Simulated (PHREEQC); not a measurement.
Predominance of Mn at 25 °C: total Mn 1e-05 mol/kgw, C(4) 0.0002, in an inert sodium salt; pH is set by adding NaOH or an inert acid, and the ionic strength runs from 0.0016 to 0.14 mol/kgw over the map. No CO2 enters from the air. The second axis is pe, inside the stability field of water, with full redox equilibrium; C(-4) is shut off. Solids allowed: Rhodochrosite, Pyrochroite, Pyrolusite, Manganite, Hausmannite, Bixbyite. Others were left out.  Each point names the form that holds most of the Mn.

The numbers come from PHREEQC with the ion-association model, wateq4f.dat.

Which form predominates at each of these points? (1) pH 8, pe 11 (Eh 0.65 V); (2) pH 11, pe 8 (Eh 0.47 V); (3) pH 12, pe -1 (Eh -0.06 V); (4) pH 13, pe -8.5 (Eh -0.50 V); (5) pH 13, pe -10 (Eh -0.59 V); (6) pH 10, pe -5.5 (Eh -0.33 V); (7) pH 10, pe -8.5 (Eh -0.50 V).

(1) Pyrolusite (solid); (2) Pyrolusite (solid); (3) Hausmannite (solid); (4) Pyrochroite (solid); (5) Pyrochroite (solid); (6) Rhodochrosite (solid); (7) Rhodochrosite (solid).

Phases and species missing from the database can't appear, and slow reactions may keep a real system off this map.
